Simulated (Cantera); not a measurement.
What does this Cantera script print?

```python
import numpy as np
import cantera as ct

gas_names = """
    N2 N2O N NbO2
""".split()
cond_names = """
    NbO(s) NbO(L) Nb(cr) Nb(L)
""".split()


# ... load() reads the species with a 1 bar reference pressure and builds the phases ...
species = {s.name: s for s in load("nasa_gas.yaml", gas_names) + load("nasa_condensed.yaml", cond_names)}
# Each term lists the table entries of one substance; the one whose range holds T is used.
reactions = {
    'N2(g) + NbO = N2O(g) + Nb':
        [(-1, ['N2']), (-1, ['NbO(s)', 'NbO(L)']), (1, ['N2O']), (1, ['Nb(cr)', 'Nb(L)'])],
    '2 N(g) + NbO2(g) = NbO + N2O(g)':
        [(-2, ['N']), (-1, ['NbO2']), (1, ['NbO(s)', 'NbO(L)']), (1, ['N2O'])],
}


def pick(names, T):
    return next(species[n] for n in names if species[n].thermo.min_temp <= T <= species[n].thermo.max_temp)


results = []
for label, terms in reactions.items():
    print(label)
    print("     T/K   dH/kJ  dS/(J/K)   dG/kJ   log10 K")
    for T in [600, 750, 900, 1050, 1200, 1350, 1500, 1650]:
        used = [(nu, pick(names, T)) for nu, names in terms]
        dH = sum(nu * s.thermo.h(T) for nu, s in used) / 1e6
        dS = sum(nu * s.thermo.s(T) for nu, s in used) / 1e3
        dG = dH - T * dS / 1e3
        logK = -dG * 1e6 / (ct.gas_constant * T * np.log(10))
        results.append((label, T, dH, dS, dG, logK, [s.name for _, s in used]))
        print(f"{T:8g} {dH:8.1f} {dS:8.1f} {dG:8.1f} {logK:8.2f}")
```

Result:

```
N2(g) + NbO = N2O(g) + Nb
     T/K   dH/kJ  dS/(J/K)   dG/kJ   log10 K
     600    499.9     15.5    490.6   -42.71
     750    499.6     15.1    488.3   -34.01
     900    499.4     14.9    486.1   -28.21
    1050    499.3     14.7    483.8   -24.07
    1200    499.1     14.6    481.7   -20.97
    1350    498.9     14.4    479.5   -18.55
    1500    498.6     14.2    477.3   -16.62
    1650    498.4     14.0    475.2   -15.04
2 N(g) + NbO2(g) = NbO + N2O(g)
     T/K   dH/kJ  dS/(J/K)   dG/kJ   log10 K
     600  -1083.9   -314.8   -895.0    77.91
     750  -1083.4   -314.1   -847.8    59.05
     900  -1082.4   -312.9   -800.8    46.48
    1050  -1081.1   -311.5   -753.9    37.51
    1200  -1079.4   -310.0   -707.3    30.79
    1350  -1077.3   -308.4   -660.9    25.57
    1500  -1075.0   -306.8   -614.8    21.41
    1650  -1072.4   -305.1   -568.9    18.01
```

Source: NASA polynomial tables (part measured, part estimated), evaluated in Cantera. NbO: taken at fixed stoichiometry. Condensed species are held in their standard states even where they would react or evaporate.
